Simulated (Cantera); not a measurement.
A closed system holds: 1 mol CCl4, 0.38 mol CH4, 13 mol H2, at 2650 °C and 0.180 bar.

Method: chemical equilibrium by Gibbs-energy minimisation in Cantera with the NASA 1993 tables (ideal gas, pure condensed phases). Candidate condensed phases: C, C6H6, C7H8, C8H18; 91 gas species. The numbers say what is thermodynamically allowed, not how fast it happens.

Base state: H2 0.536, H 0.214, HCl 0.173, Cl 0.0472, C2H2 (acetylene) 0.0265, C2H 0.00162, C3 0.000747, C4H2 0.000547 (mole fractions); condensed: C(graphite).

Task: What changes in the equilibrium state with this change: H2 from 13 to 0.26 mol?

Result: 
| species | before | after |
|---|---|---|
| Cl | 0.0472 | 0.543 |
| HCl | 0.173 | 0.391 |
| H | 0.214 | 0.0421 |
| H2 | 0.536 | 0.0207 |
| C2H2 (acetylene) | 0.0265 | 0.00103 |
| Cl2 | 5.74e-6 | 0.000759 |
| C2Cl2 | 2.03e-7 | 2.68e-5 |
| CH3 | 2.83e-5 | 2.15e-7 |
| C4H2 | 0.000547 | 2.12e-5 |
| C(graphite), mol | 0.259 | 1.35 |
The tables' values for CCl are old estimates; treat these amounts as uncertain.
